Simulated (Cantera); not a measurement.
A perfectly stirred reactor is fed with C2H4 : O2 : N2 = 0.017 : 0.006 : 1 (molar parts), equivalence ratio 8.5, at 8250 Torr; it is held at 1575 K, and followed from long to short residence time.

Computed with Cantera and GRI-Mech 3.0 (53 species, 325 reactions). GRI-Mech 3.0 was tuned for natural gas; its chemistry of ethylene as a main component is partial and can be far from experiment. GRI-Mech 3.0 stops at C3 and has no aromatics, soot or wall deposition, so with more carbon than oxygen in the feed, carbon stays in small species such as C2H2 where larger ones or solid carbon would form.

What does this change do: temperature 1575 to 1248 K?


```json
[
 {"quantity": "x(C2H4) at τ = 1.50 s", "before": "0.000277", "after": "0.00421"},
 {"quantity": "x(O2) at τ = 1.50 s", "before": "1.84e-5", "after": "4.83e-5"},
 {"quantity": "x(N2O) at τ = 1.50 s", "before": "1.16e-10", "after": "1.57e-9"},
 {"quantity": "x(H2O) at τ = 1.50 s", "before": "0.00277", "after": "0.00139"},
 {"quantity": "x(HO2) at τ = 1.50 s", "before": "5.18e-9", "after": "2.72e-8"},
 {"quantity": "x(C2H4) at τ = 20.0 ms", "before": "0.000772", "after": "0.00764"},
 {"quantity": "x(O2) at τ = 20.0 ms", "before": "0.000330", "after": "0.000418"},
 {"quantity": "x(N2O) at τ = 20.0 ms", "before": "3.30e-9", "after": "8.43e-9"},
 {"quantity": "x(H2O) at τ = 20.0 ms", "before": "0.00381", "after": "0.00190"},
 {"quantity": "x(HO2) at τ = 20.0 ms", "before": "2.17e-7", "after": "8.23e-7"}
]
```
